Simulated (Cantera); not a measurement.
Input (Python, Cantera) and output of one run.

```python
import numpy as np
import cantera as ct

gas_names = """
    C CN CO CO2 C2 CCN CNC C2N2 C2O C3 C3O2 C4 C4N2 C5 N NCO NO NO2 NO3 N2 N2O O O2 O3 Si SiC SiC2 SiN
    SiO SiO2 Si2 Si2C Si2N Si3
""".split()
cond_names = """
    C(gr) Si(cr) Si(L) SiC(b) SiO2(Lqz) SiO2(hqz) SiO2(L) Si2N2O(s) Si3N4(a)
""".split()


# ... load() reads the species with a 1 bar reference pressure and builds the phases ...
atoms = {
    'SiC': {'Si': 1, 'C': 1},
    'CO2': {'C': 1, 'O': 2},
    'N2': {'N': 2},
}
top_T = {'C(gr)': 4500, 'SiC(b)': 3050, 'Si2N2O(s)': 2100, 'Si3N4(a)': 2400}  # K; cautious upper limits of use, not melting points


# ... equilibrate(T, P, feed) seeds the gas with the atoms and calls Mixture.equilibrate('TP', solver="vcs", rtol=1e-11, max_steps=5000) ...
results = []
feed = {'SiC': 1, 'CO2': 0.9, 'N2': 83}  # mol
T = 1250  # K
P = 4.1  # Pa
mix = equilibrate(T, P, feed)
results.append((T, P, feed, dict(zip(mix.species_names, mix.species_moles))))
print(gas.report(threshold=1e-06))
for i in range(1, mix.n_phases):
    print(f"{mix.phase(i).name:16s} {mix.phase_moles(i):12.5e} mol")
```

Result:

```
       temperature   1250 K
          pressure   4.1 Pa
           density   1.1051e-05 kg/m^3
  mean mol. weight   28.014 kg/kmol
   phase of matter   gas

                          1 kg             1 kmol
                     ---------------   ---------------
          enthalpy        9.9317e+05        2.7823e+07  J
   internal energy        6.2218e+05         1.743e+07  J
           entropy             11439        3.2045e+05  J/K
    Gibbs function       -1.3305e+07       -3.7274e+08  J
 heat capacity c_p            1208.6             33858  J/K
 heat capacity c_v            911.79             25543  J/K

                      mass frac. Y      mole frac. X     chem. pot. / RT
                     ---------------   ---------------   ---------------
                CO          0.017807          0.017809           -50.981
                N2           0.98217           0.98218            -35.59
               SiO        2.4315e-05        1.5451e-05           -58.909
     [  +31 minor]        8.8132e-10        7.7021e-10

C(gr)             0.00000e+00 mol
Si(cr)            0.00000e+00 mol
SiC(b)            4.00434e-01 mol
SiO2(hqz)         0.00000e+00 mol
Si2N2O(s)         2.99133e-01 mol
Si3N4(a)          0.00000e+00 mol
```

Equilibrium computed with Cantera from the NASA thermochemical tables; the gas is ideal and each condensed phase is pure. N2 is the only nitrogen source here; it is nearly inert below about 1500 K, so the nitride shown seldom forms there in practice. Mutual solubility and eutectic melting of coexisting phases are not modelled.
